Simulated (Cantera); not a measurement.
Cantera with NASA thermochemical tables; ideal gases at 1 bar, condensed phases pure. Values are per mole of reaction as written; species without (g) are pure solids or liquids, kept so even where they would boil at 1 bar. TiN: taken at fixed stoichiometry.

3 Cl2(g) + 2 TiN → N2(g) + 2 TiCl3(g), with ΔH° = -403.3 kJ and ΔS° = 95.6 J/K at 300 K.

**Question.** How far is the shortcut ΔG° ≈ ΔH°(300 K) − T·ΔS°(300 K) from the full temperature-dependent value at 1573, 1773, 1973, 2173, 2373, 2573, 2773 K?

**Answer.** 
```
T (K)  shortcut (kJ)  full (kJ)  difference (kJ)  difference in log10 K
-----  -------------  ---------  ---------------  ---------------------
1573          -553.8     -541.5            -12.2                   0.41
1773          -572.9     -556.7            -16.2                   0.48
1973          -592.0     -571.4            -20.6                   0.55
2173          -611.1     -585.4            -25.7                   0.62
2373          -630.3     -598.8            -31.4                   0.69
2573          -649.4     -611.6            -37.8                   0.77
2773          -668.5     -623.7            -44.8                   0.84
```
The shortcut ignores the heat-capacity change of the reaction.
